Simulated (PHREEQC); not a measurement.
0.5 mol of Chalcedony (SiO2) is brought to equilibrium with 1 kg of water holding 14 mmol/kgw NaCl, at several temperatures. O2 is buffered at 0.21 atm. CO2 from the air is kept out. Solids allowed: Chalcedony, Halite. Others were left out.

The numbers come from PHREEQC with the ion-association model, phreeqc.dat.

Task: Predict pH, dissolved Si (mol/kgw), H4SiO4 (mol/kgw) at T (°C) = 0, 53.3, 66.7.

Result: 
| T (°C) | pH | dissolved Si (mol/kgw) | H4SiO4 (mol/kgw) |
|---|---|---|---|
| 0 | 7.04 | 0.000135 | 0.000135 |
| 53.3 | 6.29 | 0.000559 | 0.000558 |
| 66.7 | 6.16 | 0.000745 | 0.000744 |

Constants without temperature data keep their 25 °C values here.
